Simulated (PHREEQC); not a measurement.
PHREEQC input (ion-association model, phreeqc.dat):

```
SOLUTION 1
  temp 53
  units mol/kgw
  pH 7 charge
  C(4) 0.0023
  Na 0.002369
END
```

Output:

```
Initial solution 1.

-----------------------------Solution composition------------------------------

	Elements           Molality       Moles

	C(4)              2.300e-03   2.300e-03
	Na                2.369e-03   2.369e-03

----------------------------Description of solution----------------------------

                                       pH  =   8.481      Charge balance
                                       pe  =   4.000
    Specific Conductance (µS/cm,  53°C)  = 375
                        Density (g/cm³)  =   0.98678
                               Volume (L)  =   1.01359
                        Activity of water  =   1.000
                 Ionic strength (mol/kgw)  =   2.414e-03
                       Mass of water (kg)  =   1.000e+00
                 Total alkalinity (eq/kg)  =   2.369e-03
                       Total CO2 (mol/kg)  =   2.300e-03
                       Temperature (°C)  =  53.00
                  Electrical balance (eq)  =   5.853e-17
 Percent error, 100*(Cat-|An|)/(Cat+|An|)  =   0.00
                               Iterations  =   6
                                  Total H  = 1.110147e+02
                                  Total O  = 5.551312e+01

----------------------------Distribution of species----------------------------

                                               Log       Log       Log    mole V
   Species          Molality    Activity  Molality  Activity     Gamma  cm³/mol

   OH-             2.090e-05   1.973e-05    -4.680    -4.705    -0.025     -3.81
   H+              3.487e-09   3.307e-09    -8.457    -8.481    -0.023      0.00
   H2O             5.551e+01   9.999e-01     1.744    -0.000     0.000     18.26
C(4)          2.300e-03
   HCO3-           2.223e-03   2.102e-03    -2.653    -2.677    -0.024     25.77
   CO3-2           5.454e-05   4.361e-05    -4.263    -4.360    -0.097     -5.43
   CO2             1.341e-05   1.342e-05    -4.873    -4.872     0.000     35.82
   NaCO3-          6.972e-06   6.585e-06    -5.157    -5.181    -0.025      0.02
   NaHCO3          2.279e-06   2.280e-06    -5.642    -5.642     0.000      1.80
   (CO2)2          7.263e-12   7.267e-12   -11.139   -11.139     0.000     71.63
H(0)          1.200e-28
   H2              5.998e-29   6.002e-29   -28.222   -28.222     0.000     28.59
Na            2.369e-03
   Na+             2.360e-03   2.230e-03    -2.627    -2.652    -0.025     -0.42
   NaCO3-          6.972e-06   6.585e-06    -5.157    -5.181    -0.025      0.02
   NaHCO3          2.279e-06   2.280e-06    -5.642    -5.642     0.000      1.80
   NaOH            4.398e-18   4.401e-18   -17.357   -17.356     0.000     (0)
O(0)          4.214e-28
   O2              2.107e-28   2.108e-28   -27.676   -27.676     0.000     32.07

------------------------------Saturation indices-------------------------------

  Phase               SI** log IAP   log K(326 K,   1 atm)

  CO2(g)           -3.14     -4.87   -1.73  CO2
  H2(g)           -25.08    -28.22   -3.14  H2
  H2O(g)           -0.85     -0.00    0.85  H2O
  O2(g)           -24.63    -27.68   -3.04  O2

**For a gas, SI = log10(fugacity). Fugacity = pressure * phi / 1 atm.
  For ideal gases, phi = 1.
```

No solid was allowed to form. Constants without temperature data keep their 25 °C values here. Rows of some solids may be left out of the saturation table. The pe isn't typed and stays at its default of 4, so the indices of metals, sulfur and redox gases mean little. Solids whose constants lack an enthalpy keep their 25 °C log K in the table.
